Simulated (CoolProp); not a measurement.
A single-stage vapour-compression cycle with the fluid: evaporating at 319.15 K (dew point), condensing at 344.15 K (bubble point), superheat 0 K, subcooling 0 K, compressor efficiency 0.9, no pressure losses. The same conditions are run with several fluids, on thermodynamics alone (safety and materials aside).

Computed with CoolProp (reference Helmholtz-energy equation of state of each fluid (the fluoroketone C6F12O (FK-5-1-12): McLinden 2015; ammonia: Gao 2020; R114: Platzer 1990; vinyl chloride: Thol 2022; CF3OCH3 (HFE-143m): Akasaka 2012; isohexane: Lemmon 2006)). The equations of Platzer and Polt are older, rougher fits.

```csv
fluid,cooling COP,pressure ratio,discharge temperature (K),refrigerating effect (kJ/kg),volumetric capacity (kJ/m³)
the fluoroketone C6F12O (FK-5-1-12),9.14,___,344.2,___,___
ammonia,9.99,___,___,___,13300
R114,9.70,1.89,344.1,92.9,2690
vinyl chloride,10.2,1.81,354.8,261,4910
CF3OCH3 (HFE-143m),8.96,___,___,116,5770
isohexane,10.3,2.24,344.1,273,578
```

Q: What belongs in the gaps?

A: 
- the fluoroketone C6F12O (FK-5-1-12), pressure ratio: 2.25
- the fluoroketone C6F12O (FK-5-1-12), refrigerating effect (kJ/kg): 60.5
- the fluoroketone C6F12O (FK-5-1-12), volumetric capacity (kJ/m³): 698
- ammonia, pressure ratio: 1.85
- ammonia, discharge temperature (K): 369.6
- ammonia, refrigerating effect (kJ/kg): 941
- CF3OCH3 (HFE-143m), pressure ratio: 1.80
- CF3OCH3 (HFE-143m), discharge temperature (K): 345.9

The compression ends wet for: the fluoroketone C6F12O (FK-5-1-12); R114; isohexane.
